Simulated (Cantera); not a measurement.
An adiabatic, constant-volume homogeneous reactor starts with C2H4 : O2 : N2 = 1 : 3.7 : 31.5 (molar parts), equivalence ratio 0.81, at 950 K and 653 Torr. Integrator tolerance rtol = 1e-08.

Computed with Cantera and GRI-Mech 3.0 (53 species, 325 reactions). GRI-Mech 3.0 was tuned for natural gas; its chemistry of ethylene as a main component is partial and can be far from experiment. Below about 1000 K GRI-Mech 3.0 lacks low-temperature oxidation paths.

### Question
What does this change do: initial temperature 950 to 1323 K?

### Answer
| quantity | before | after |
|---|---|---|
| temperature at 0.100 s | 950 K | 2433 K |
| equilibrium temperature | 2189 K | 2432 K |
| x(C2H4) at 0.100 s | 0.0276 (gas-phase equilibrium <1e-12) | <1e-12 (gas-phase equilibrium <1e-12) |
| x(O2) at 0.100 s | 0.102 (gas-phase equilibrium 0.0179) | 0.0188 (gas-phase equilibrium 0.0187) |
| x(C2H6) at 0.100 s | <1e-12 (gas-phase equilibrium <1e-12) | <1e-12 (gas-phase equilibrium <1e-12) |
| x(CO2) at 0.100 s | <1e-12 (gas-phase equilibrium 0.0536) | 0.0478 (gas-phase equilibrium 0.0478) |
| x(HCO) at 0.100 s | <1e-12 (gas-phase equilibrium 5.05e-11) | 9.36e-10 (gas-phase equilibrium 9.36e-10) |
| x(CH2) at 0.100 s | <1e-12 (gas-phase equilibrium <1e-12) | <1e-12 (gas-phase equilibrium <1e-12) |
| x(NO2) at 0.100 s | <1e-12 (gas-phase equilibrium 2.02e-6) | 2.31e-6 (gas-phase equilibrium 2.31e-6) |
| time of steepest temperature rise | not reached | 0.160 ms |

### Question
What does this change do: initial temperature 950 to 1175 K?

### Answer
| quantity | before | after |
|---|---|---|
| temperature at 0.100 s | 950 K | 2343 K |
| equilibrium temperature | 2189 K | 2342 K |
| x(C2H4) at 0.100 s | 0.0276 (gas-phase equilibrium <1e-12) | <1e-12 (gas-phase equilibrium <1e-12) |
| x(O2) at 0.100 s | 0.102 (gas-phase equilibrium 0.0179) | 0.0183 (gas-phase equilibrium 0.0182) |
| x(C2H6) at 0.100 s | <1e-12 (gas-phase equilibrium <1e-12) | <1e-12 (gas-phase equilibrium <1e-12) |
| x(CO2) at 0.100 s | <1e-12 (gas-phase equilibrium 0.0536) | 0.0507 (gas-phase equilibrium 0.0507) |
| x(HCO) at 0.100 s | <1e-12 (gas-phase equilibrium 5.05e-11) | 3.52e-10 (gas-phase equilibrium 3.51e-10) |
| x(CH2) at 0.100 s | <1e-12 (gas-phase equilibrium <1e-12) | <1e-12 (gas-phase equilibrium <1e-12) |
| x(NO2) at 0.100 s | <1e-12 (gas-phase equilibrium 2.02e-6) | 2.04e-6 (gas-phase equilibrium 2.17e-6) |
| time of steepest temperature rise | not reached | 0.844 ms |
